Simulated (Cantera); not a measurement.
A closed system holds: 1 mol Ti, 1.6 mol H2O, 88 mol N2, held at 2073.15 K and 10.0 mbar.

Equilibrium computed with Cantera from the NASA thermochemical tables; the gas is ideal and each condensed phase is pure. Candidate condensed phases: H2O, Ti, TiN, TiO, TiO2, Ti2O3, Ti3O5, Ti4O7; 27 gas species. Mutual solubility and eutectic melting of coexisting phases are not modelled. Equilibrium is a limit: real reactors are often held back by kinetics, nucleation or transport.

Q: What is the equilibrium state?

A: 
```json
{
 "x(N2)": "0.980",
 "x(H2)": "0.0161",
 "x(H)": "0.00334",
 "x(TiO)": "8.29e-5",
 "x(H2O)": "5.46e-5",
 "x(TiO2)": "1.65e-5",
 "x(OH)": "1.29e-6",
 "n(Ti2O3(s))": "0.201 mol",
 "n(Ti3O5(l))": "0.196 mol",
 "gas_amount": "89.76 mol",
 "log10 activity of Ti4O7(l) (absent)": "-0.30",
 "log10 activity of Ti(l) (absent)": "-3.53"
}
```
